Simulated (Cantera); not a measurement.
What does this Cantera script print?

```python
import numpy as np
import cantera as ct

gas = ct.Solution("gri30.yaml")
gas.TPX = 1550, 610000, {'CH4': 1, 'H2O': 0.73, 'N2': 0.0084}
reactor = ct.IdealGasConstPressureReactor(gas, energy="off", clone=False)
net = ct.ReactorNet([reactor])
net.rtol, net.atol = 1e-08, 1e-18
show = ['CH4', 'H2O', 'H2O2', 'CH3', 'HO2', 'CH2CO', 'O']
times = np.geomspace(2e-05, 10, 10)

steps = ct.SolutionArray(gas, extra=["t"])
rows = []
print(f"{'t/s':>10s}{'T/K':>9s}{'P/Pa':>11s}" + "".join(f"{s:>11s}" for s in show))
for t in times:
    while net.time < t:
        t_next = net.step()
        steps.append(gas.state, t=t_next)
    rows.append([np.interp(t, steps.t, y) for y in (steps.T, steps.P, *steps(*show).X.T)])
    print(f"{t:10.3e}{rows[-1][0]:9.1f}{rows[-1][1]:11.4g}" + "".join(f"{x:11.3e}" for x in rows[-1][2:]))
rate = np.gradient(steps.T, steps.t)
print("integrator steps:", len(steps.t))
if steps.T.max() > steps.T[0] + 200:
    print(f"time of steepest temperature rise: {steps.t[rate.argmax()]:.4e} s")
gas.TPX = 1550, 610000, {'CH4': 1, 'H2O': 0.73, 'N2': 0.0084}
gas.equilibrate("TP")
print(f"equilibrium (TP): T = {gas.T:.1f} K  " + "  ".join(f"{s} {gas[s].X[0]:.3e}" for s in show))
```

Output:

```
       t/s      T/K       P/Pa        CH4        H2O       H2O2        CH3        HO2      CH2CO          O
 2.000e-05   1550.0    6.1e+05  5.750e-01  4.199e-01  1.013e-13  1.131e-04  3.459e-16  6.034e-15  1.138e-12
 8.595e-05   1550.0    6.1e+05  5.744e-01  4.199e-01  1.692e-13  1.455e-04  7.245e-16  2.936e-12  1.874e-12
 3.694e-04   1550.0    6.1e+05  5.714e-01  4.197e-01  3.000e-13  1.939e-04  1.539e-15  7.512e-10  3.304e-12
 1.587e-03   1550.0    6.1e+05  5.553e-01  4.173e-01  5.156e-13  2.510e-04  3.207e-15  2.110e-07  5.519e-12
 6.822e-03   1550.0    6.1e+05  4.873e-01  4.004e-01  4.047e-13  2.031e-04  2.797e-15  8.266e-06  3.687e-12
 2.932e-02   1550.0    6.1e+05  3.366e-01  3.589e-01  2.721e-13  1.276e-04  1.851e-15  2.354e-05  1.782e-12
 1.260e-01   1550.0    6.1e+05  2.037e-01  3.138e-01  2.644e-13  8.720e-05  2.047e-15  2.793e-05  1.485e-12
 5.415e-01   1550.0    6.1e+05  1.984e-01  2.609e-01  1.710e-13  8.205e-05  1.443e-15  1.789e-05  1.357e-12
 2.327e+00   1550.0    6.1e+05  1.881e-01  1.715e-01  6.150e-14  7.086e-05  5.603e-16  6.661e-06  1.023e-12
 1.000e+01   1550.0    6.1e+05  1.502e-01  8.561e-02  1.281e-14  5.172e-05  1.188e-16  2.144e-06  5.636e-13
integrator steps: 1508
equilibrium (TP): T = 1550.0 K  CH4 7.636e-02  H2O 8.755e-05  H2O2 1.112e-20  CH3 2.393e-05  HO2 1.049e-22  CH2CO 6.946e-07  O 5.958e-16
```

Detailed kinetics in Cantera: GRI-Mech 3.0 (53 species, 325 reactions). GRI-Mech 3.0 stops at C3 and has no aromatics, soot or wall deposition, so with more carbon than oxygen in the feed, carbon stays in small species such as C2H2 where larger ones or solid carbon would form.
